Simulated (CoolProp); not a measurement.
Acetone at 391.94 K and 1.95 MPa is throttled through a valve to 0.332 MPa with no heat exchange. Each further row changes one setting.

Values from CoolProp's reference Helmholtz-energy equation of state, Lemmon 2006. It is a short technical equation, of lower accuracy than the large ones.

| case | temperature change (K) | final phase | final density (kg/m³) |
|---|---|---|---|
| as stated | [?] | two-phase, vapour fraction 0.124 | [?] |
| outlet pressure 0.0996 MPa | -63.2 | [?] | [?] |
| outlet pressure 0.432 MPa | [?] | [?] | 107 |

### Question
What belongs in the gaps?

### Answer

- as stated, temperature change (K): -23.2
- as stated, final density (kg/m³): 52.8
- outlet pressure 0.0996 MPa, final phase: two-phase, vapour fraction 0.296
- outlet pressure 0.0996 MPa, final density (kg/m³): 7.49
- outlet pressure 0.432 MPa, temperature change (K): -12.9
- outlet pressure 0.432 MPa, final phase: two-phase, vapour fraction 0.072
